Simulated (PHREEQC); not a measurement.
Part of a PHREEQC output (ion-association model, wateq4f.dat) (species under 1e-09 mol/kgw left out):

```
Initial solution 1.

-----------------------------Solution composition------------------------------

	Elements           Molality       Moles

	Ag                1.960e-02   1.960e-02
	N(5)              1.960e-02   1.960e-02
	Na                7.200e-02   7.200e-02
	S(6)              3.600e-02   3.600e-02

----------------------------Description of solution----------------------------

                                       pH  =   6.999      Charge balance
                                       pe  =   4.000
                        Activity of water  =   0.998
                 Ionic strength (mol/kgw)  =   1.138e-01
                       Mass of water (kg)  =   1.000e+00
                 Total alkalinity (eq/kg)  =  -1.216e-17
                       Temperature (°C)  =  25.00
                  Electrical balance (eq)  =   8.742e-13
 Percent error, 100*(Cat-|An|)/(Cat+|An|)  =   0.00
                               Iterations  =   4
                                  Total H  = 1.110124e+02
                                  Total O  = 5.570902e+01

----------------------------Distribution of species----------------------------

                                               Log       Log       Log    mole V
   Species          Molality    Activity  Molality  Activity     Gamma  cm³/mol

   OH-             1.326e-07   9.965e-08    -6.878    -7.002    -0.124     (0)
   H+              1.222e-07   1.002e-07    -6.913    -6.999    -0.086      0.00
   H2O             5.551e+01   9.976e-01     1.744    -0.001     0.000     18.07
Ag            1.960e-02
   Ag+             1.622e-02   1.255e-02    -1.790    -1.901    -0.111     (0)
   AgSO4-          3.291e-03   2.548e-03    -2.483    -2.594    -0.111     (0)
   AgNO3           9.088e-05   9.329e-05    -4.042    -4.030     0.011     (0)
   AgOH            1.217e-07   1.250e-07    -6.915    -6.903     0.011     (0)
N(5)          1.960e-02
   NO3-            1.951e-02   1.449e-02    -1.710    -1.839    -0.129     (0)
   AgNO3           9.088e-05   9.329e-05    -4.042    -4.030     0.011     (0)
Na            7.200e-02
   Na+             6.845e-02   5.305e-02    -1.165    -1.275    -0.111     (0)
   NaSO4-          3.546e-03   2.768e-03    -2.450    -2.558    -0.108     (0)
S(6)          3.600e-02
   SO4-2           2.916e-02   1.041e-02    -1.535    -1.983    -0.447     (0)
   NaSO4-          3.546e-03   2.768e-03    -2.450    -2.558    -0.108     (0)
   AgSO4-          3.291e-03   2.548e-03    -2.483    -2.594    -0.111     (0)
   HSO4-           1.321e-07   1.014e-07    -6.879    -6.994    -0.115     (0)

------------------------------Saturation indices-------------------------------

  Phase               SI** log IAP   log K(298 K,   1 atm)

  Ag2O             -2.39     10.19   12.58  Ag2O
  AgMetal           7.61     -5.90  -13.51  Ag
  H2(g)           -22.00    -25.15   -3.15  H2
  H2O(g)           -1.51     -0.00    1.51  H2O
  Mirabilite       -3.43     -4.54   -1.11  Na2SO4:10H2O
  O2(g)           -39.19    -42.09   -2.89  O2
  Thenardite       -4.35     -4.53   -0.18  Na2SO4

**For a gas, SI = log10(fugacity). Fugacity = pressure * phi / 1 atm.
  For ideal gases, phi = 1.
```

Task: What share of the Na does its main species hold, and what mean charge does dissolved Na carry?

Result: Na+ holds 95 % of the Na; over all its species the charge per Na is 0.90.

No solid was allowed to form. Complexes and solids missing from the database can't appear. Rows of some solids may be left out of the saturation table. The pe isn't typed and stays at its default of 4, so the indices of metals, sulfur and redox gases mean little.
